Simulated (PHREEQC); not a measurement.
PHREEQC input (ion-association model, wateq4f.dat):

```
SOLUTION_MASTER_SPECIES
  Tma  Tma+  0  Tma  74.145  # tetramethylammonium, taken as a free cation
SOLUTION_SPECIES
  Tma+ = Tma+
    -log_k 0
    -gamma 4.0 0
SOLUTION 1
  temp 20
  units mol/kgw
  pH 7 charge
  Tma 0.0022
  Si 0.00031
END
```

Output (species under 1e-12 mol/kgw left out):

```
Initial solution 1.

-----------------------------Solution composition------------------------------

	Elements           Molality       Moles

	Si                3.100e-04   3.100e-04
	Tma               2.200e-03   2.200e-03

----------------------------Description of solution----------------------------

                                       pH  =  11.423      Charge balance
                                       pe  =   4.000
                        Activity of water  =   1.000
                 Ionic strength (mol/kgw)  =   2.204e-03
                       Mass of water (kg)  =   1.000e+00
                 Total alkalinity (eq/kg)  =   2.200e-03
                       Temperature (°C)  =  20.00
                  Electrical balance (eq)  =  -1.614e-12
 Percent error, 100*(Cat-|An|)/(Cat+|An|)  =  -0.00
                               Iterations  =   9
                                  Total H  = 1.110153e+02
                                  Total O  = 5.550935e+01

----------------------------Distribution of species----------------------------

                                               Log       Log       Log    mole V
   Species          Molality    Activity  Molality  Activity     Gamma  cm³/mol

   OH-             1.894e-03   1.798e-03    -2.723    -2.745    -0.023     (0)
   H+              3.961e-12   3.775e-12   -11.402   -11.423    -0.021      0.00
   H2O             5.551e+01   9.999e-01     1.744    -0.000     0.000     18.05
Si            3.100e-04
   H3SiO4-         2.969e-04   2.820e-04    -3.527    -3.550    -0.022     (0)
   H4SiO4          8.636e-06   8.641e-06    -5.064    -5.063     0.000     (0)
   H2SiO4-2        4.447e-06   3.634e-06    -5.352    -5.440    -0.088     (0)
Tma           2.200e-03
   Tma+            2.200e-03   2.090e-03    -2.658    -2.680    -0.022     (0)

------------------------------Saturation indices-------------------------------

  Phase               SI** log IAP   log K(293 K,   1 atm)

  Chalcedony       -1.45     -5.06   -3.61  SiO2
  Cristobalite     -1.41     -5.06   -3.66  SiO2
  H2(g)           -30.85    -33.97   -3.13  H2
  H2O(g)           -1.64     -0.00    1.64  H2O
  O2(g)           -23.22    -26.07   -2.85  O2
  Quartz           -1.01     -5.06   -4.06  SiO2
  Silicagel        -1.99     -5.06   -3.07  SiO2
  SiO2(a)          -2.31     -5.06   -2.75  SiO2

**For a gas, SI = log10(fugacity). Fugacity = pressure * phi / 1 atm.
  For ideal gases, phi = 1.
```

Precipitation was switched off in this run. (CH3)4N+ isn't in the database: it is added as a free cation with an ion size of 4 Å. Rows of some solids may be left out of the saturation table. The pe isn't typed and stays at its default of 4, so the indices of metals, sulfur and redox gases mean little.
